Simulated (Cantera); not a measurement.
Cantera with NASA thermochemical tables; ideal gases at 1 bar, condensed phases pure. Values are per mole of reaction as written; species without (g) are pure solids or liquids, kept so even where they would boil at 1 bar.

Q: Between 498 and 998 K, where is each reaction favourable under standard conditions?
- 8 O3(g) + 6 NH3(g) + 9 Ca → 6 NO(g) + 9 Ca(OH)2

A: 
- 8 O3(g) + 6 NH3(g) + 9 Ca → 6 NO(g) + 9 Ca(OH)2: ΔG° is -8483 kJ at 498 K and -7862 kJ at 998 K; it stays negative (K > 1). ΔH° is -9046 kJ and ΔS° -1187 J/K at 998 K.
